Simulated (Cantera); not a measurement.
Input (Python, Cantera) and output of one run.

```python
import numpy as np
import cantera as ct

gas_names = """
    LiCL HCL N
""".split()
cond_names = """
    NH4CL(a) NH4CL(b) Li(cr) Li(L)
""".split()


# ... load() reads the species with a 1 bar reference pressure and builds the phases ...
species = {s.name: s for s in load("nasa_gas.yaml", gas_names) + load("nasa_condensed.yaml", cond_names)}
# Each term lists the table entries of one substance; the one whose range holds T is used.
reactions = {
    'NH4Cl + 3 LiCl(g) = 4 HCl(g) + N(g) + 3 Li':
        [(-1, ['NH4CL(a)', 'NH4CL(b)']), (-3, ['LiCL']), (4, ['HCL']), (1, ['N']), (3, ['Li(cr)', 'Li(L)'])],
}


def pick(names, T):
    return next(species[n] for n in names if species[n].thermo.min_temp <= T <= species[n].thermo.max_temp)


results = []
for label, terms in reactions.items():
    print(label)
    print("     T/K   dH/kJ  dS/(J/K)   dG/kJ   log10 K")
    for T in [300, 448, 498, 548, 598, 648]:
        used = [(nu, pick(names, T)) for nu, names in terms]
        dH = sum(nu * s.thermo.h(T) for nu, s in used) / 1e6
        dS = sum(nu * s.thermo.s(T) for nu, s in used) / 1e3
        dG = dH - T * dS / 1e3
        logK = -dG * 1e6 / (ct.gas_constant * T * np.log(10))
        results.append((label, T, dH, dS, dG, logK, [s.name for _, s in used]))
        print(f"{T:8g} {dH:8.1f} {dS:8.1f} {dG:8.1f} {logK:8.2f}")
```

It prints:

```
NH4Cl + 3 LiCl(g) = 4 HCl(g) + N(g) + 3 Li
     T/K   dH/kJ  dS/(J/K)   dG/kJ   log10 K
     300   1005.2    254.7    928.8  -161.71
     448   1007.6    261.4    890.5  -103.82
     498   1014.1    275.6    876.8   -91.97
     548   1015.4    278.2    863.0   -82.26
     598   1016.5    280.0    849.0   -74.16
     648   1017.2    281.2    835.0   -67.31
```

Cantera with NASA thermochemical tables; ideal gases at 1 bar, condensed phases pure. Condensed species are held in their standard states even where they would react or evaporate.
